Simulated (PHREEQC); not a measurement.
A made-up water analysis in mg/kgw, 61 °C, pH 2.15, pe 11.6: Na 181; K 81.7; Ca 272; Mg 63.7; Cl 220; S(6) as SO4 1740; Ba 0.478; Li 2; Cu(2) 4.4.

Valence states are taken as typed.

The numbers come from PHREEQC with the ion-association model, wateq4f.dat.

Q: The ionic strength comes out as 0.0431 mol/kgw. What activity coefficients do K+, Ca+2, LiSO4-, CuCl+, SO4-2 get?

A: K+ 0.81, Ca+2 0.47, LiSO4- 0.82, CuCl+ 0.81, SO4-2 0.46.

This is a speciation only: nothing precipitates in the calculation. Saturation is exceeded, for instance for Barite; the values hold only as long as no solid forms. Constants without temperature data keep their 25 °C values here.
